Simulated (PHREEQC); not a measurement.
PHREEQC input (ion-association model, phreeqc.dat):

```
SOLUTION 1
  temp 80
  units mmol/kgw
  pH 7 charge
  Cl 8.5
  Na 8.5
END
USE solution 1
INCREMENTAL_REACTIONS true
KINETICS 1
  Quartz
    -formula SiO2
    -m0 0.023
    -parms 0.47 14
  -steps 4.375e+06 4.375e+06 4.37e+06 4.38e+06 4.38e+06 4.37e+06 4.37e+06 4.38e+06 4.38e+06 4.37e+06 4.37e+06 4.38e+06 4.38e+06 4.37e+06 4.37e+06 4.38e+06
  -cvode true
EQUILIBRIUM_PHASES 1
  Halite 0 0
  CO2(g) -1.5 10
  O2(g) -0.68 10
SELECTED_OUTPUT 1
  -reset false
  -pH true
  -pe true
  -ionic_strength true
  -water true
  -kinetic_reactants Quartz
  -totals C Cl Na Si C(-4) C(4)
  -molalities H+ Na+ H4SiO4 Cl- CO3-2 OH- O2 HCO3- CO2 (CO2)2
    NaOH NaCO3- NaHCO3 H3SiO4- H2SiO4-2
  -equilibrium_phases Halite
  -saturation_indices Quartz
PRINT
  -reset false
END
```

Selected output (columns that matter, 16 of 16 rows; time (s) added in front):

```
time (s)	pH	mu	Si	m_H+	m_H4SiO4	m_OH-	m_HCO3-	si_Quartz	k_Quartz	dk_Quartz
4.375e+06	4.8656	0.0085149	3.823e-06	1.4982e-05	3.8228e-06	2.1097e-08	1.4916e-05	-2.1199	0.022996	-3.823e-06
8.75e+06	4.8656	0.0085149	7.6165e-06	1.4982e-05	7.6161e-06	2.1096e-08	1.4916e-05	-1.8205	0.022992	-3.7935e-06
1.312e+07	4.8656	0.0085149	1.1377e-05	1.4982e-05	1.1376e-05	2.1096e-08	1.4916e-05	-1.6463	0.022989	-3.76e-06
1.75e+07	4.8656	0.0085149	1.5116e-05	1.4982e-05	1.5115e-05	2.1096e-08	1.4916e-05	-1.5228	0.022985	-3.7396e-06
2.188e+07	4.8656	0.008515	1.8827e-05	1.4982e-05	1.8826e-05	2.1096e-08	1.4915e-05	-1.4275	0.022981	-3.7108e-06
2.625e+07	4.8656	0.008515	2.2501e-05	1.4982e-05	2.25e-05	2.1096e-08	1.4915e-05	-1.3501	0.022977	-3.6739e-06
3.062e+07	4.8656	0.008515	2.6147e-05	1.4982e-05	2.6145e-05	2.1096e-08	1.4915e-05	-1.2849	0.022974	-3.6457e-06
3.5e+07	4.8656	0.008515	2.9772e-05	1.4983e-05	2.9771e-05	2.1096e-08	1.4915e-05	-1.2285	0.02297	-3.6259e-06
3.938e+07	4.8656	0.008515	3.337e-05	1.4983e-05	3.3369e-05	2.1096e-08	1.4915e-05	-1.1789	0.022967	-3.598e-06
4.375e+07	4.8656	0.008515	3.6933e-05	1.4983e-05	3.6931e-05	2.1095e-08	1.4915e-05	-1.1349	0.022963	-3.5622e-06
4.812e+07	4.8656	0.008515	4.0467e-05	1.4983e-05	4.0466e-05	2.1095e-08	1.4915e-05	-1.0952	0.02296	-3.5348e-06
5.25e+07	4.8655	0.008515	4.3983e-05	1.4983e-05	4.3981e-05	2.1095e-08	1.4915e-05	-1.059	0.022956	-3.5157e-06
5.688e+07	4.8655	0.008515	4.7472e-05	1.4983e-05	4.747e-05	2.1095e-08	1.4915e-05	-1.0258	0.022953	-3.4887e-06
6.125e+07	4.8655	0.008515	5.0926e-05	1.4983e-05	5.0923e-05	2.1095e-08	1.4915e-05	-0.9953	0.022949	-3.454e-06
6.562e+07	4.8655	0.008515	5.4353e-05	1.4983e-05	5.4351e-05	2.1095e-08	1.4915e-05	-0.967	0.022946	-3.4275e-06
7e+07	4.8655	0.008515	5.7762e-05	1.4983e-05	5.776e-05	2.1095e-08	1.4915e-05	-0.9406	0.022942	-3.409e-06
```

Complexes and solids missing from the database can't appear. Constants without temperature data keep their 25 °C values here.
